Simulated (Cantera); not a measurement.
A Cantera script and what it prints.

```python
import numpy as np
import cantera as ct

gas_names = """
    C CH CH2 CH3 CH4 C2 C2H C2H2,acetylene C2H2,vinylidene C2H3,vinyl C2H4 C2H5 C2H6 C3 C3H3,propargyl
    C3H4,allene C3H4,propyne C3H4,cyclo- C3H5,allyl C3H6,propylene C3H6,cyclo- C3H7,n-propyl
    C3H7,i-propyl C3H8 C4 C4H2 C4H4,1,3-cyclo- C4H6,butadiene C4H6,2-butyne C4H6,cyclo- C4H8,1-butene
    C4H8,cis2-buten C4H8,tr2-butene C4H8,isobutene C4H8,cyclo- C4H9,n-butyl C4H9,i-butyl C4H9,s-butyl
    C4H9,t-butyl C4H10,isobutane C4H10,n-butane C5 C5H6,1,3cyclo- C5H8,cyclo- C5H10,1-pentene
    C5H10,cyclo- C5H11,pentyl C5H11,t-pentyl C5H12,n-pentane C5H12,i-pentane CH3C(CH3)2CH3 C6H2
    C6H5,phenyl C6H6 C6H10,cyclo- C6H12,1-hexene C6H12,cyclo- C6H13,n-hexyl C7H7,benzyl C7H8
    C7H14,1-heptene C7H15,n-heptyl C7H16,n-heptane C8H8,styrene C8H10,ethylbenz C8H16,1-octene
    C8H17,n-octyl C8H18,isooctane C8H18,n-octane C9H19,n-nonyl C10H8,naphthale C10H21,n-decyl
    C12H9,o-bipheny C12H10,bipheny H H2 Si SiC SiC2 SiC4H12 SiH SiH2 SiH3 SiH4 Si2 Si2C Si3
""".split()
cond_names = """
    C(gr) C6H6(L) C7H8(L) C8H18(L),n-octa Si(cr) Si(L) SiC(b)
""".split()


def load(file, names, dense=False):
    # The tables refer to 1 bar. Condensed volumes are neglected.
    table = {s.name: s for s in ct.Species.list_from_file(file)}
    out = []
    for n in names:
        d = dict(table[n].input_data)
        d["thermo"] = dict(d["thermo"], **{"reference-pressure": 1e5})
        if dense:
            d["equation-of-state"] = {"model": "constant-volume", "density": "1e6 g/cm^3"}
        out.append(ct.Species.from_dict(d))
    return out


gas = ct.Solution(thermo="ideal-gas", species=load("nasa_gas.yaml", gas_names))
cond = {s.name: ct.Solution(thermo="fixed-stoichiometry", species=[s], name=s.name)
        for s in load("nasa_condensed.yaml", cond_names, dense=True)}
atoms = {
    'SiH4': {'Si': 1, 'H': 4},
    'C3H8': {'C': 3, 'H': 8},
    'H2': {'H': 2},
}
top_T = {'C(gr)': 4500, 'SiC(b)': 3050}  # K; cautious upper limits of use, not melting points


def equilibrate(T, P, feed):
    n = {}
    for name, mol in feed.items():
        for a, k in atoms[name].items():
            n[a] = n.get(a, 0.0) + k * mol
    gas.TPX = T, P, n
    mass = sum(n.values()) * gas.mean_molecular_weight
    gas.equilibrate("TP")
    valid = [c for c in cond.values() if c.min_temp <= T <= top_T.get(c.name, c.max_temp)]
    mix = ct.Mixture([(gas, mass / gas.mean_molecular_weight)] + [(c, 0.0) for c in valid])
    mix.T, mix.P = T, P
    mix.equilibrate("TP", solver="gibbs", rtol=1e-10, max_steps=50000)
    return mix


results = []
P = 133.322  # Pa
for T in [1998, 2048, 2098, 2148, 2198, 2248, 2298, 2348, 2398, 2448, 2498, 2548]:
    for m in [32, 130, 230, 330, 420, 520, 620, 720]:
        feed = {'SiH4': 1, 'C3H8': 0.56, 'H2': m}  # mol
        mix = equilibrate(T, P, feed)
        results.append((T, P, feed, dict(zip(mix.species_names, mix.species_moles))))

for T, P, feed, n in results:
    print(f"{T:7g} {feed['H2']:10.4g}  " + (" + ".join(c for c in cond_names if n.get(c, 0) > 1e-12) or "gas only"))
```

Output:

```
   1998         32  C(gr) + SiC(b)
   1998        130  C(gr) + SiC(b)
   1998        230  C(gr) + SiC(b)
   1998        330  C(gr) + SiC(b)
   1998        420  C(gr) + SiC(b)
   1998        520  C(gr)
   1998        620  C(gr)
   1998        720  C(gr)
   2048         32  C(gr) + SiC(b)
   2048        130  C(gr) + SiC(b)
   2048        230  C(gr)
   2048        330  C(gr)
   2048        420  C(gr)
   2048        520  C(gr)
   2048        620  C(gr)
   2048        720  C(gr)
   2098         32  C(gr) + SiC(b)
   2098        130  C(gr)
   2098        230  C(gr)
   2098        330  C(gr)
   2098        420  C(gr)
   2098        520  C(gr)
   2098        620  gas only
   2098        720  gas only
   2148         32  C(gr) + SiC(b)
   2148        130  C(gr)
   2148        230  C(gr)
   2148        330  C(gr)
   2148        420  gas only
   2148        520  gas only
   2148        620  gas only
   2148        720  gas only
   2198         32  C(gr)
   2198        130  C(gr)
   2198        230  C(gr)
   2198        330  gas only
   2198        420  gas only
   2198        520  gas only
   2198        620  gas only
   2198        720  gas only
   2248         32  C(gr)
   2248        130  C(gr)
   2248        230  C(gr)
   2248        330  gas only
   2248        420  gas only
   2248        520  gas only
   2248        620  gas only
   2248        720  gas only
   2298         32  C(gr)
   2298        130  C(gr)
   2298        230  gas only
   2298        330  gas only
   2298        420  gas only
   2298        520  gas only
   2298        620  gas only
   2298        720  gas only
   2348         32  C(gr)
   2348        130  C(gr)
   2348        230  gas only
   2348        330  gas only
   2348        420  gas only
   2348        520  gas only
   2348        620  gas only
   2348        720  gas only
   2398         32  C(gr)
   2398        130  gas only
   2398        230  gas only
   2398        330  gas only
   2398        420  gas only
   2398        520  gas only
   2398        620  gas only
   2398        720  gas only
   2448         32  C(gr)
   2448        130  gas only
   2448        230  gas only
   2448        330  gas only
   2448        420  gas only
   2448        520  gas only
   2448        620  gas only
   2448        720  gas only
   2498         32  C(gr)
   2498        130  gas only
   2498        230  gas only
   2498        330  gas only
   2498        420  gas only
   2498        520  gas only
   2498        620  gas only
   2498        720  gas only
   2548         32  C(gr)
   2548        130  gas only
   2548        230  gas only
   2548        330  gas only
   2548        420  gas only
   2548        520  gas only
   2548        620  gas only
   2548        720  gas only
```

Equilibrium computed with Cantera from the NASA thermochemical tables; the gas is ideal and each condensed phase is pure.
